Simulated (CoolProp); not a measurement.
A single-stage vapour-compression cycle with 1-butene: evaporating at 260.15 K (dew point), condensing at 288.15 K (bubble point), superheat 2 K, subcooling 5 K, compressor efficiency 0.9, no pressure losses. Each further row changes one setting.

Computed with CoolProp (reference Helmholtz-energy equation of state, Lemmon 2005). It is a short technical equation, of lower accuracy than the large ones.

```tsv
case	cooling COP	pressure ratio	discharge temperature (K)	refrigerating effect (kJ/kg)	volumetric capacity (kJ/m³)
as stated	7.83	2.80	296.5	351	724
evaporating temperature 265.15 K	9.88	2.29	294.9	357	890
condensing temperature 283.15 K	9.71	2.37	290.8	362	747
subcooling 10 K	8.08	2.80	296.5	362	747
superheat 12 K	7.82	2.80	306.6	366	723
compressor efficiency 0.8	6.96	2.80	300.0	351	724
```
